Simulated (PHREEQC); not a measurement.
# Spent oxide etchant (model solution)

Make-up at 20 °C: 0.011 mol/kgw HF, 0.077 mol/kgw (NH4)2SiF6 and 0.00014 mol/kgw HBF4. It is in equilibrium with CO2 at log p = -3.4 (atm). Otherwise closed; pH follows from the charge balance.

The numbers come from PHREEQC with the ion-association model, phreeqc.dat.

### Question
Give the saturation index SI = log(IAP/K) of SiO2(a) (SiO2), Quartz (SiO2), Chalcedony (SiO2), before anything precipitates. Which could form?

### Answer
SiO2(a) -3.06; Quartz -1.76; Chalcedony -2.21. All of them are undersaturated. (pH 2.57.)

SiF6-2 is the database's only silicon fluoride. Real BF4- forms and hydrolyses slowly; the run takes it at equilibrium.
